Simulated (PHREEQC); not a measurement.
Model water analysis in mg/L, 20 °C, pH 2.91, pe 11.3:

```
constituent     mg/L
-----------  -------
Na              34.9
K                 13
Ca                37
Mg              19.1
Cl              13.3
S(6) as SO4      487
Al              1.89
Mn(2)          0.991
Li           0.00541
Fe(3)           57.8
```

Valence states are taken as typed.

Model: ion-association model, wateq4f.dat, run in PHREEQC.

Give the saturation index SI = log(IAP/K) of Fe(OH)3(a) (Fe(OH)3), Gibbsite (Al(OH)3), Boehmite (AlOOH), Goethite (FeOOH), Jarosite-K (KFe3(SO4)2(OH)6), before anything precipitates. Which could form?

Fe(OH)3(a) -0.70; Gibbsite -4.84; Boehmite -5.38; Goethite +5.01; Jarosite-K +3.84. Supersaturated: Goethite, Jarosite-K. (pH 2.91.)

A positive SI says that a solid can form, not how fast.
